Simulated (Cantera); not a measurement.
What does this Cantera script print?

```python
import numpy as np
import cantera as ct

gas_names = """
    H2 CL2 NH3
""".split()
cond_names = """
    NH4CL(a) NH4CL(b)
""".split()


def load(file, names, dense=False):
    # The tables refer to 1 bar. Condensed volumes are neglected.
    table = {s.name: s for s in ct.Species.list_from_file(file)}
    out = []
    for n in names:
        d = dict(table[n].input_data)
        d["thermo"] = dict(d["thermo"], **{"reference-pressure": 1e5})
        if dense:
            d["equation-of-state"] = {"model": "constant-volume", "density": "1e6 g/cm^3"}
        out.append(ct.Species.from_dict(d))
    return out


species = {s.name: s for s in load("nasa_gas.yaml", gas_names) + load("nasa_condensed.yaml", cond_names)}
# Each term lists the table entries of one substance; the one whose range holds T is used.
reactions = {
    'H2(g) + Cl2(g) + 2 NH3(g) = 2 NH4Cl':
        [(-1, ['H2']), (-1, ['CL2']), (-2, ['NH3']), (2, ['NH4CL(a)', 'NH4CL(b)'])],
}


def pick(names, T):
    return next(species[n] for n in names if species[n].thermo.min_temp <= T <= species[n].thermo.max_temp)


results = []
for label, terms in reactions.items():
    print(label)
    print("     T/K   dH/kJ  dS/(J/K)   dG/kJ   log10 K")
    for T in [425, 450, 475, 500, 525]:
        used = [(nu, pick(names, T)) for nu, names in terms]
        dH = sum(nu * s.thermo.h(T) for nu, s in used) / 1e6
        dS = sum(nu * s.thermo.s(T) for nu, s in used) / 1e3
        dG = dH - T * dS / 1e3
        logK = -dG * 1e6 / (ct.gas_constant * T * np.log(10))
        results.append((label, T, dH, dS, dG, logK, [s.name for _, s in used]))
        print(f"{T:8g} {dH:8.1f} {dS:8.1f} {dG:8.1f} {logK:8.2f}")
```

It prints:

```
H2(g) + Cl2(g) + 2 NH3(g) = 2 NH4Cl
     T/K   dH/kJ  dS/(J/K)   dG/kJ   log10 K
     425   -530.3   -530.3   -304.9    37.48
     450   -528.5   -526.1   -291.7    33.86
     475   -519.5   -506.5   -278.9    30.67
     500   -518.7   -505.0   -266.3    27.81
     525   -517.9   -503.3   -253.7    25.24
```

Cantera with NASA thermochemical tables; ideal gases at 1 bar, condensed phases pure. Condensed species are held in their standard states even where they would react or evaporate.
